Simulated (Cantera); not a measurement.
A perfectly stirred reactor is fed with 2.99 % C2H4, 20.4 % O2, 76.6 % N2, equivalence ratio 0.44, at 1000000 Pa; it is adiabatic with a 798 K inlet, and is followed from long to short residence time, starting on the burning branch (τ in s: 0.039, 0.016, 0.0064, 0.0026, 0.001, 0.00042, 0.00017, 6.9e-05, 2.8e-05, 1.1e-05).

Detailed kinetics in Cantera: GRI-Mech 3.0 (53 species, 325 reactions). GRI-Mech 3.0 was tuned for natural gas; its chemistry of ethylene as a main component is partial and can be far from experiment.

x: mole fraction; the columns are a selection and need not sum to one.

| τ (s) | T (K) | x C2H4 | x O2 | x CO2 | x NO | x HCO | x H |
|---|---|---|---|---|---|---|---|
| 0.039 | 1883 | 2.86e-6 | 0.114 | 0.0597 | 4.57e-5 | 2.40e-9 | 1.19e-6 |
| 0.016 | 1882 | 5.76e-6 | 0.114 | 0.0595 | 2.95e-5 | 5.89e-9 | 2.07e-6 |
| 0.0064 | 1879 | 1.10e-5 | 0.114 | 0.0593 | 2.24e-5 | 1.50e-8 | 4.21e-6 |
| 0.0026 | 1874 | 2.00e-5 | 0.114 | 0.0588 | 1.90e-5 | 3.82e-8 | 9.17e-6 |
| 0.0010 | 1864 | 3.65e-5 | 0.115 | 0.0579 | 1.62e-5 | 1.05e-7 | 2.15e-5 |
| 0.00042 | 1849 | … | 0.115 | 0.0563 | … | … | … |
| 0.00017 | 1821 | 0.000114 | 0.117 | 0.0532 | 8.95e-6 | 7.07e-7 | 9.88e-5 |
| 6.9e-5 | 1769 | … | 0.120 | … | … | … | … |
| 2.8e-5 | 1639 | 0.000798 | 0.128 | 0.0320 | 1.07e-6 | 5.04e-6 | 0.000245 |
| 1.1e-5 | 798 | 0.0299 | 0.204 | <1e-12 | <1e-12 | <1e-12 | <1e-12 |

Question: Fill in the missing entries.

Answer: 
- 0.00042, x C2H4: 6.28e-5
- 0.00042, x NO: 1.30e-5
- 0.00042, x HCO: 2.66e-7
- 0.00042, x H: 4.64e-5
- 6.9e-5, x C2H4: 0.000228
- 6.9e-5, x CO2: 0.0472
- 6.9e-5, x NO: 4.98e-6
- 6.9e-5, x HCO: 1.88e-6
- 6.9e-5, x H: 0.000189
